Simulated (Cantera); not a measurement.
Feed: 1 mol CHF₃, 1.8 mol CH₄, 5.3 mol H₂, equilibrated at 798.15 K and 0.0100 bar.

Method: chemical equilibrium by Gibbs-energy minimisation in Cantera with the NASA 1993 tables (ideal gas, pure condensed phases). Candidate condensed phases: C, C₆H₆, C₇H₈, C₈H₁₈; 95 gas species. The numbers say what is thermodynamically allowed, not how fast it happens.

Base state: H₂ 0.716, HF 0.277, CH₄ 0.00710 (mole fractions); condensed: C(graphite).

Q: What changes in the equilibrium state with this change: CHF₃ replaced by CH₂F₂?

A: 
| species | before | after |
|---|---|---|
| H₂ | 0.716 | 0.806 |
| HF | 0.277 | 0.185 |
| CH₄ | 0.00710 | 0.00900 |
| C(graphite), mol | 2.72 | 2.70 |

Q: What changes in the equilibrium state with this change: CHF₃ replaced by c-C₄F₈?

A: 
| species | before | after |
|---|---|---|
| HF | 0.277 | 0.621 |
| H₂ | 0.716 | 0.377 |
| CH₄ | 0.00710 | 0.00197 |
| C(graphite), mol | 2.72 | 5.77 |
The feed counts by its element totals alone.

Q: What changes in the equilibrium state with this change: temperature from 798.15 K to 3100 K?

A: 
```tsv
species	before	after
H	<1e-9	0.671
HF	0.277	0.158
H₂	0.716	0.0996
C₃	<1e-9	0.0367
C	<1e-9	0.00952
F	<1e-9	0.00784
C₂H	<1e-9	0.00611
C₂	<1e-9	0.00507
C(graphite), mol	2.72	0
```
